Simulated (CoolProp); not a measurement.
A simple Rankine cycle with R1234ze(Z): condensing at 297.15 K, boiler at 1.21 MPa, turbine inlet 439 K, turbine efficiency 0.9, pump efficiency 0.7, no recuperator. Each further row changes one setting.

Computed with CoolProp (reference Helmholtz-energy equation of state, Akasaka 2019).

| case | thermal efficiency (%) | net work (kJ/kg) | heat in (kJ/kg) | turbine exit temperature (K) | volume ratio over the turbine |
|---|---|---|---|---|---|
| as stated | [?] | 47.4 | 332 | [?] | [?] |
| condensing temperature 289.15 K | 15.8 | [?] | 342 | [?] | 8.88 |
| boiler pressure 0.847 MPa | 12.0 | 40.3 | 337 | 392.1 | [?] |
| turbine efficiency 0.8 | 12.7 | [?] | 332 | 385.5 | 6.87 |

Question: Fill in the missing entries.

Answer: 
- as stated, thermal efficiency (%): 14.3
- as stated, turbine exit temperature (K): 380.1
- as stated, volume ratio over the turbine: 6.76
- condensing temperature 289.15 K, net work (kJ/kg): 54.2
- condensing temperature 289.15 K, turbine exit temperature (K): 372.4
- boiler pressure 0.847 MPa, volume ratio over the turbine: 4.69
- turbine efficiency 0.8, net work (kJ/kg): 42.0
